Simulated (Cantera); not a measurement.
An adiabatic, constant-volume homogeneous reactor starts with C₂H₄ : O₂ : N₂ = 1 : 4.48 : 16.8 (molar parts), at 1348 K and 9.87 atm. Integrator tolerance rtol = 1e-08.

Detailed kinetics in Cantera: GRI-Mech 3.0 (53 species, 325 reactions). GRI-Mech 3.0 was tuned for natural gas; its chemistry of ethylene as a main component is partial and can be far from experiment.

What does this change do: pressure from 9.87 atm to 4.93 atm?


```csv
quantity,before,after
time of steepest temperature rise,38.4 µs,33.0 µs
temperature at 0.800 s,2913 K,2873 K
equilibrium temperature,2913 K,2873 K
x(C₂H₄) at 0.800 s,<1e-12 (gas-phase equilibrium <1e-12),<1e-12 (gas-phase equilibrium <1e-12)
x(O₂) at 0.800 s,0.0583 (gas-phase equilibrium 0.0583),0.0594 (gas-phase equilibrium 0.0594)
x(CH₂) at 0.800 s,<1e-12 (gas-phase equilibrium <1e-12),<1e-12 (gas-phase equilibrium <1e-12)
x(CO₂) at 0.800 s,0.0729 (gas-phase equilibrium 0.0729),0.0702 (gas-phase equilibrium 0.0702)
x(HCO) at 0.800 s,3.55e-8 (gas-phase equilibrium 3.55e-8),2.91e-8 (gas-phase equilibrium 2.91e-8)
```
